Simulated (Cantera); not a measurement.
**Stirred combustor or abatement burner**

A perfectly stirred reactor is fed with 4.59 % C2H6, 20.1 % O2, 75.3 % N2, equivalence ratio 0.80, at 1.68 atm; it is adiabatic with a 750 K inlet, and is followed from long to short residence time, starting on the burning branch (τ in s: 0.22, 0.09, 0.037, 0.015, 0.0063, 0.0026, 0.0011, 0.00044, 0.00018, 7.4e-05, 3e-05, 1.2e-05).

Computed with Cantera and GRI-Mech 3.0 (53 species, 325 reactions).

```json
[
 {"τ (s)": "0.22", "T (K)": "2328", "x C2H6": "3.73e-8", "x O2": "0.0379", "x CH2CO": "2.50e-8", "x OH": "0.00536", "x HCO": "4.92e-9"},
 {"τ (s)": "0.090", "T (K)": "2328", "x C2H6": "8.98e-8", "x O2": "0.0385", "x CH2CO": "6.15e-8", "x OH": "0.00549", "x HCO": "1.14e-8"},
 {"τ (s)": "0.037", "T (K)": "2327", "x C2H6": "2.14e-7", "x O2": "0.0393", "x CH2CO": "1.52e-7", "x OH": "0.00570", "x HCO": "2.71e-8"},
 {"τ (s)": "0.015", "T (K)": "2319", "x C2H6": "5.11e-7", "x O2": "0.0402", "x CH2CO": "3.86e-7", "x OH": "0.00610", "x HCO": "6.60e-8"},
 {"τ (s)": "0.0063", "T (K)": "2302", "x C2H6": "1.16e-6", "x O2": "0.0412", "x CH2CO": "9.60e-7", "x OH": "0.00676", "x HCO": "1.55e-7"},
 {"τ (s)": "0.0026", "T (K)": "2268", "x C2H6": "2.63e-6", "x O2": "0.0426", "x CH2CO": "2.38e-6", "x OH": "0.00773", "x HCO": "3.73e-7"},
 {"τ (s)": "0.0011", "T (K)": "2221", "x C2H6": "5.68e-6", "x O2": "0.0443", "x CH2CO": "5.36e-6", "x OH": "0.00878", "x HCO": "8.80e-7"},
 {"τ (s)": "0.00044", "T (K)": "2158", "x C2H6": "1.28e-5", "x O2": "0.0467", "x CH2CO": "1.15e-5", "x OH": "0.00972", "x HCO": "2.21e-6"},
 {"τ (s)": "0.00018", "T (K)": "2086", "x C2H6": "2.92e-5", "x O2": "0.0496", "x CH2CO": "2.30e-5", "x OH": "0.0102", "x HCO": "5.40e-6"},
 {"τ (s)": "7.4e-5", "T (K)": "2006", "x C2H6": "7.23e-5", "x O2": "0.0541", "x CH2CO": "4.69e-5", "x OH": "0.00983", "x HCO": "1.32e-5"},
 {"τ (s)": "3.0e-5", "T (K)": "1899", "x C2H6": "0.000248", "x O2": "0.0643", "x CH2CO": "0.000126", "x OH": "0.00764", "x HCO": "3.47e-5"},
 {"τ (s)": "1.2e-5", "T (K)": "750", "x C2H6": "0.0459", "x O2": "0.201", "x CH2CO": "<1e-12", "x OH": "<1e-12", "x HCO": "<1e-12"}
]
```
x: mole fraction; the columns are a selection and need not sum to one.
